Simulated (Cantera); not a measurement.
What does this Cantera script print?

```python
import numpy as np
import cantera as ct

gas_names = [...]  # 123 gases of nasa_gas.yaml made of C, H, O, Si
cond_names = """
    C(gr) C6H6(L) C7H8(L) C8H18(L),n-octa H2O(s) H2O(L) Si(cr) Si(L) SiC(b) SiO2(Lqz) SiO2(hqz) SiO2(L)
""".split()


# ... load() reads the species with a 1 bar reference pressure and builds the phases ...
atoms = {
    'Si': {'Si': 1},
    'CO': {'C': 1, 'O': 1},
    'H2': {'H': 2},
}
top_T = {'C(gr)': 4500, 'SiC(b)': 3050}  # K; cautious upper limits of use, not melting points


# ... equilibrate(T, P, feed) seeds the gas with the atoms and calls Mixture.equilibrate('TP', solver="vcs", rtol=1e-11, max_steps=5000) ...
results = []
feed = {'Si': 1, 'CO': 8.1, 'H2': 52}  # mol
for P in [10, 61, 370, 2200, 13000, 82000, 500000, 3000000]:
    for T in [773, 873, 973, 1073, 1173, 1273, 1373, 1473, 1573, 1673, 1773, 1873]:
        mix = equilibrate(T, P, feed)
        results.append((T, P, feed, dict(zip(mix.species_names, mix.species_moles))))

for T, P, feed, n in results:
    print(f"{T:7g} {P:10.4g}  " + (" + ".join(c for c in cond_names if n.get(c, 0) > 1e-12) or "gas only"))
```

It prints:

```
    773         10  C(gr) + SiO2(Lqz)
    873         10  C(gr) + SiO2(hqz)
    973         10  C(gr) + SiO2(hqz)
   1073         10  C(gr) + SiO2(hqz)
   1173         10  SiC(b) + SiO2(hqz)
   1273         10  SiC(b) + SiO2(hqz)
   1373         10  SiC(b)
   1473         10  SiC(b)
   1573         10  SiC(b)
   1673         10  SiC(b)
   1773         10  SiC(b)
   1873         10  SiC(b)
    773         61  C(gr) + SiO2(Lqz)
    873         61  C(gr) + SiO2(hqz)
    973         61  C(gr) + SiO2(hqz)
   1073         61  C(gr) + SiO2(hqz)
   1173         61  C(gr) + SiO2(hqz)
   1273         61  SiC(b) + SiO2(hqz)
   1373         61  SiC(b)
   1473         61  SiC(b)
   1573         61  SiC(b)
   1673         61  SiC(b)
   1773         61  SiC(b)
   1873         61  SiC(b)
    773        370  C(gr) + SiO2(Lqz)
    873        370  C(gr) + SiO2(hqz)
    973        370  C(gr) + SiO2(hqz)
   1073        370  C(gr) + SiO2(hqz)
   1173        370  C(gr) + SiO2(hqz)
   1273        370  C(gr) + SiO2(hqz)
   1373        370  SiC(b) + SiO2(hqz)
   1473        370  SiC(b)
   1573        370  SiC(b)
   1673        370  SiC(b)
   1773        370  SiC(b)
   1873        370  SiC(b)
    773       2200  C(gr) + SiO2(Lqz)
    873       2200  C(gr) + SiO2(hqz)
    973       2200  C(gr) + SiO2(hqz)
   1073       2200  C(gr) + SiO2(hqz)
   1173       2200  C(gr) + SiO2(hqz)
   1273       2200  C(gr) + SiO2(hqz)
   1373       2200  C(gr) + SiC(b) + SiO2(hqz)
   1473       2200  SiC(b) + SiO2(hqz)
   1573       2200  SiC(b)
   1673       2200  SiC(b)
   1773       2200  SiC(b)
   1873       2200  SiC(b)
    773    1.3e+04  SiO2(Lqz)
    873    1.3e+04  C(gr) + SiO2(hqz)
    973    1.3e+04  C(gr) + SiO2(hqz)
   1073    1.3e+04  C(gr) + SiO2(hqz)
   1173    1.3e+04  C(gr) + SiO2(hqz)
   1273    1.3e+04  C(gr) + SiO2(hqz)
   1373    1.3e+04  C(gr) + SiO2(hqz)
   1473    1.3e+04  C(gr) + SiC(b) + SiO2(hqz)
   1573    1.3e+04  SiC(b) + SiO2(hqz)
   1673    1.3e+04  SiC(b)
   1773    1.3e+04  SiC(b)
   1873    1.3e+04  SiC(b)
    773    8.2e+04  SiO2(Lqz)
    873    8.2e+04  SiO2(hqz)
    973    8.2e+04  C(gr) + SiO2(hqz)
   1073    8.2e+04  C(gr) + SiO2(hqz)
   1173    8.2e+04  C(gr) + SiO2(hqz)
   1273    8.2e+04  C(gr) + SiO2(hqz)
   1373    8.2e+04  C(gr) + SiO2(hqz)
   1473    8.2e+04  C(gr) + SiO2(hqz)
   1573    8.2e+04  C(gr) + SiO2(hqz)
   1673    8.2e+04  SiC(b) + SiO2(hqz)
   1773    8.2e+04  SiC(b)
   1873    8.2e+04  SiC(b)
    773      5e+05  SiO2(Lqz)
    873      5e+05  SiO2(hqz)
    973      5e+05  SiO2(hqz)
   1073      5e+05  SiO2(hqz)
   1173      5e+05  SiO2(hqz)
   1273      5e+05  C(gr) + SiO2(hqz)
   1373      5e+05  C(gr) + SiO2(hqz)
   1473      5e+05  C(gr) + SiO2(hqz)
   1573      5e+05  C(gr) + SiO2(hqz)
   1673      5e+05  C(gr) + SiO2(hqz)
   1773      5e+05  SiC(b) + SiO2(L)
   1873      5e+05  SiC(b) + SiO2(L)
    773      3e+06  SiO2(Lqz)
    873      3e+06  SiO2(hqz)
    973      3e+06  SiO2(hqz)
   1073      3e+06  SiO2(hqz)
   1173      3e+06  SiO2(hqz)
   1273      3e+06  SiO2(hqz)
   1373      3e+06  SiO2(hqz)
   1473      3e+06  SiO2(hqz)
   1573      3e+06  SiO2(hqz)
   1673      3e+06  C(gr) + SiO2(hqz)
   1773      3e+06  C(gr) + SiO2(L)
   1873      3e+06  C(gr) + SiO2(L)
```

Cantera equilibrium calculation (NASA polynomials, part measured and part estimated; ideal gas, pure solids and liquids). Mutual solubility and eutectic melting of coexisting phases are not modelled. The tables hold silica as quartz up to 1696 K and as liquid above; real silica turns to tridymite and cristobalite and melts near 1996 K.
